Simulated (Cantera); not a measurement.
Cantera with NASA thermochemical tables; ideal gases at 1 bar, condensed phases pure. Values are per mole of reaction as written; species without (g) are pure solids or liquids, kept so even where they would boil at 1 bar. VN, VO: taken at fixed stoichiometry.

2 VN + O₂(g) = 2 N(g) + 2 VO

| T (K) | ΔH° (kJ) | ΔS° (J/K) | ΔG° (kJ) | log10 K |
|---|---|---|---|---|
| 300 | 516.1 | 105.2 | 484.6 | -84.37 |
| 623 | 523.5 | 122.2 | 447.4 | -37.51 |
| 673 | 524.5 | 123.7 | 441.2 | -34.25 |
| 723 | 525.5 | 125.1 | 435.0 | -31.43 |
| 773 | [?] | [?] | [?] | [?] |
| 823 | 527.4 | 127.6 | 422.4 | -26.81 |
| 873 | 528.4 | 128.8 | 416.0 | -24.89 |
| 923 | 529.4 | 129.9 | 409.5 | -23.17 |
| 973 | 530.4 | 131.0 | 403.0 | -21.63 |
| 1023 | [?] | [?] | [?] | [?] |
| 1073 | 532.5 | 133.0 | 389.8 | -18.97 |
| 1123 | 533.5 | 133.9 | 383.1 | -17.82 |

Complete the blanks.


- 773, ΔH° (kJ): 526.5
- 773, ΔS° (J/K): 126.4
- 773, ΔG° (kJ): 428.7
- 773, log10 K: -28.97
- 1023, ΔH° (kJ): 531.4
- 1023, ΔS° (J/K): 132.0
- 1023, ΔG° (kJ): 396.4
- 1023, log10 K: -20.24
